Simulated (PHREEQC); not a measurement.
PHREEQC input (ion-association model, wateq4f.dat):

```
SOLUTION 1
  temp 25
  units mol/kgw
  pH 7 charge
  Rb 0.092
  Br 0.0026
  Ba 0.0013
  N(-3) 0.0027
END
```

Output (species under 1e-10 mol/kgw left out):

```
Initial solution 1.

-----------------------------Solution composition------------------------------

	Elements           Molality       Moles

	Ba                1.300e-03   1.300e-03
	Br                2.600e-03   2.600e-03
	N(-3)             2.700e-03   2.700e-03
	Rb                9.200e-02   9.200e-02

----------------------------Description of solution----------------------------

                                       pH  =  12.848      Charge balance
                                       pe  =   4.000
                        Activity of water  =   0.997
                 Ionic strength (mol/kgw)  =   9.563e-02
                       Mass of water (kg)  =   1.000e+00
                 Total alkalinity (eq/kg)  =   9.470e-02
                       Temperature (°C)  =  25.00
                  Electrical balance (eq)  =  -5.595e-11
 Percent error, 100*(Cat-|An|)/(Cat+|An|)  =  -0.00
                               Iterations  =   9
                                  Total H  = 1.111125e+02
                                  Total O  = 5.559822e+01

----------------------------Distribution of species----------------------------

                                               Log       Log       Log    mole V
   Species          Molality    Activity  Molality  Activity     Gamma  cm³/mol

   OH-             9.187e-02   7.028e-02    -1.037    -1.153    -0.116     (0)
   H2O             5.551e+01   9.968e-01     1.744    -0.001     0.000     18.07
Ba            1.300e-03
   Ba+2            1.165e-03   4.447e-04    -2.934    -3.352    -0.418     (0)
   BaOH+           1.346e-04   1.058e-04    -3.871    -3.976    -0.105     (0)
Br            2.600e-03
   Br-             2.600e-03   2.038e-03    -2.585    -2.691    -0.106     (0)
N(-3)         2.700e-03
   NH3             2.699e-03   2.699e-03    -2.569    -2.569     0.000     (0)
   NH4+            8.581e-07   6.725e-07    -6.066    -6.172    -0.106     (0)
Rb            9.200e-02
   Rb+             9.200e-02   7.210e-02    -1.036    -1.142    -0.106     (0)

------------------------------Saturation indices-------------------------------

  Phase               SI** log IAP   log K(298 K,   1 atm)

  H2(g)           -33.70    -36.85   -3.15  H2
  H2O(g)           -1.51     -0.00    1.51  H2O
  NH3(g)           -4.34     -2.57    1.77  NH3
  O2(g)           -15.80    -18.69   -2.89  O2

**For a gas, SI = log10(fugacity). Fugacity = pressure * phi / 1 atm.
  For ideal gases, phi = 1.
```

Precipitation was switched off in this run. Species that the database lacks are ignored. Rows of some solids may be left out of the saturation table. The pe isn't typed and stays at its default of 4, so the indices of metals, sulfur and redox gases mean little.
